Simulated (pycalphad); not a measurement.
All values are pycalphad results on the COST 507 light-alloy database (1999) (1 atm), not direct measurements. These are 1990s assessments: newer ones move some temperatures and phases. Amounts are mole fractions of atoms.

Task: Give the equilibrium state of Al-24.6N (at.%) at 1170 K.

Result: 
```
T = 1170.00 K, P = 101325 Pa, N = 1 mol of atoms
G = -119427 J/mol, H = -50270 J/mol, S = 59.11 J/(mol K)  (SER reference)
chemical potentials (J/mol): Al -55630, N -314966
phase             fraction      x(Al)       x(N)
LIQUID              0.5084     0.9996   0.000439
ALN                 0.4916     0.5000     0.5000
```

Task: Give the equilibrium state of Al-24.6N (at.%) at 930 K.

Result: 
```
T = 930.00 K, P = 101325 Pa, N = 1 mol of atoms
G = -106004 J/mol, H = -62448 J/mol, S = 46.83 J/(mol K)  (SER reference)
chemical potentials (J/mol): Al -37640, N -315543
phase             fraction      x(Al)       x(N)
FCC_A1              0.5080     1.0000      1e-14
ALN                 0.4920     0.5000     0.5000
```

Database names, with the compositions (at.%) that they take in these runs: ALN: Al 50 N 50. FCC_A1 is fcc.
